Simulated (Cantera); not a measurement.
Cantera run:

```python
import numpy as np
import cantera as ct

gas_names = """
    F FO FO2 F2 F2O FS2F,fluorodisu H HF HOF HO2 HSO3F H2 H2F2 H2O H2O2 H2S H2SO4 H3F3 H4F4 H5F5 H6F6
    H7F7 O OH O2 O3 S SF SF2 SF3 SF4 SF5 SF6 SH SO SOF2 SO2 SO2F2 SO3 S2 S2F2,thiothiony S2O S8
""".split()
cond_names = """
    H2O(s) H2O(L) H2SO4(L) S(cr1) S(cr2) S(L)
""".split()


def load(file, names, dense=False):
    # The tables refer to 1 bar. Condensed volumes are neglected.
    table = {s.name: s for s in ct.Species.list_from_file(file)}
    out = []
    for n in names:
        d = dict(table[n].input_data)
        d["thermo"] = dict(d["thermo"], **{"reference-pressure": 1e5})
        if dense:
            d["equation-of-state"] = {"model": "constant-volume", "density": "1e6 g/cm^3"}
        out.append(ct.Species.from_dict(d))
    return out


gas = ct.Solution(thermo="ideal-gas", species=load("nasa_gas.yaml", gas_names))
cond = {s.name: ct.Solution(thermo="fixed-stoichiometry", species=[s], name=s.name)
        for s in load("nasa_condensed.yaml", cond_names, dense=True)}
atoms = {
    'HF': {'H': 1, 'F': 1},
    'SO2': {'S': 1, 'O': 2},
    'O2': {'O': 2},
}
top_T = {}  # K; cautious upper limits of use, not melting points


def equilibrate(T, P, feed):
    n = {}
    for name, mol in feed.items():
        for a, k in atoms[name].items():
            n[a] = n.get(a, 0.0) + k * mol
    gas.TPX = T, P, n
    mass = sum(n.values()) * gas.mean_molecular_weight
    gas.equilibrate("TP")
    valid = [c for c in cond.values() if c.min_temp <= T <= top_T.get(c.name, c.max_temp)]
    mix = ct.Mixture([(gas, mass / gas.mean_molecular_weight)] + [(c, 0.0) for c in valid])
    mix.T, mix.P = T, P
    mix.equilibrate("TP", solver="vcs", rtol=1e-11, max_steps=5000)
    return mix


results = []
feed = {'HF': 1, 'SO2': 0.0055, 'O2': 3.3}  # mol
P = 440  # Pa
for T in [573, 723, 873, 1023, 1173, 1323, 1473, 1623, 1773, 1923, 2073, 2223]:
    mix = equilibrate(T, P, feed)
    results.append((T, P, feed, dict(zip(mix.species_names, mix.species_moles))))
    x = sorted(zip(gas.X, gas.species_names), reverse=True)
    print(f"T = {T:g} K  P = {P:g} Pa  gas = {mix.phase_moles(0):.4g} mol")
    print("   x: " + "  ".join(f"{s} {v:.3e}" for v, s in x if v > 0.001))
    print("   condensed (mol): " + ("  ".join(f"{mix.phase(i).name} {mix.phase_moles(i):.4g}"
          for i in range(1, mix.n_phases) if mix.phase_moles(i) > 1e-12) or "none"))
```

Output:

```
T = 573 K  P = 440 Pa  gas = 4.302 mol
   x: O2 7.664e-01  HF 2.322e-01  SO3 1.177e-03
   condensed (mol): none
T = 723 K  P = 440 Pa  gas = 4.303 mol
   x: O2 7.663e-01  HF 2.324e-01  SO3 1.137e-03
   condensed (mol): none
T = 873 K  P = 440 Pa  gas = 4.304 mol
   x: O2 7.664e-01  HF 2.323e-01
   condensed (mol): none
T = 1023 K  P = 440 Pa  gas = 4.305 mol
   x: O2 7.665e-01  HF 2.323e-01  SO2 1.181e-03
   condensed (mol): none
T = 1173 K  P = 440 Pa  gas = 4.305 mol
   x: O2 7.665e-01  HF 2.323e-01  SO2 1.254e-03
   condensed (mol): none
T = 1323 K  P = 440 Pa  gas = 4.306 mol
   x: O2 7.665e-01  HF 2.323e-01  SO2 1.270e-03
   condensed (mol): none
T = 1473 K  P = 440 Pa  gas = 4.306 mol
   x: O2 7.664e-01  HF 2.322e-01  SO2 1.274e-03
   condensed (mol): none
T = 1623 K  P = 440 Pa  gas = 4.306 mol
   x: O2 7.662e-01  HF 2.321e-01  SO2 1.276e-03
   condensed (mol): none
T = 1773 K  P = 440 Pa  gas = 4.309 mol
   x: O2 7.651e-01  HF 2.317e-01  SO2 1.275e-03  O 1.238e-03
   condensed (mol): none
T = 1923 K  P = 440 Pa  gas = 4.317 mol
   x: O2 7.616e-01  HF 2.306e-01  O 4.761e-03  SO2 1.272e-03  F 1.054e-03
   condensed (mol): none
T = 2073 K  P = 440 Pa  gas = 4.342 mol
   x: O2 7.517e-01  HF 2.280e-01  O 1.502e-02  F 2.305e-03  SO2 1.260e-03  OH 1.133e-03
   condensed (mol): none
T = 2223 K  P = 440 Pa  gas = 4.403 mol
   x: O2 7.276e-01  HF 2.225e-01  O 4.019e-02  F 4.634e-03  OH 2.584e-03  SO2 1.229e-03
   condensed (mol): none
```

Equilibrium computed with Cantera from the NASA thermochemical tables; the gas is ideal and each condensed phase is pure.
